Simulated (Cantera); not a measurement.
Cantera with NASA thermochemical tables; ideal gases at 1 bar, condensed phases pure. Values are per mole of reaction as written; species without (g) are pure solids or liquids, kept so even where they would boil at 1 bar. TiC: taken at fixed stoichiometry.

**Question.** Between 300 and 550 K, where is each reaction favourable under standard conditions?
- TiC + 3 TiCl4 → 4 TiCl3(g) + C
- TiCl2 + CCl4(g) → 6 Cl(g) + TiC
- 2 Cl2(g) + TiC → TiCl4 + C

**Answer.** 
- TiC + 3 TiCl4 → 4 TiCl3(g) + C: ΔG° is 292 kJ at 300 K and 182 kJ at 550 K; it stays positive (K < 1). ΔH° is 401 kJ and ΔS° 398 J/K at 550 K.
- TiCl2 + CCl4(g) → 6 Cl(g) + TiC: ΔG° is 970 kJ at 300 K and 814 kJ at 550 K; it stays positive (K < 1). ΔH° is 1157 kJ and ΔS° 624 J/K at 550 K.
- 2 Cl2(g) + TiC → TiCl4 + C: ΔG° is -556 kJ at 300 K and -507 kJ at 550 K; it stays negative (K > 1). ΔH° is -608 kJ and ΔS° -183 J/K at 550 K.
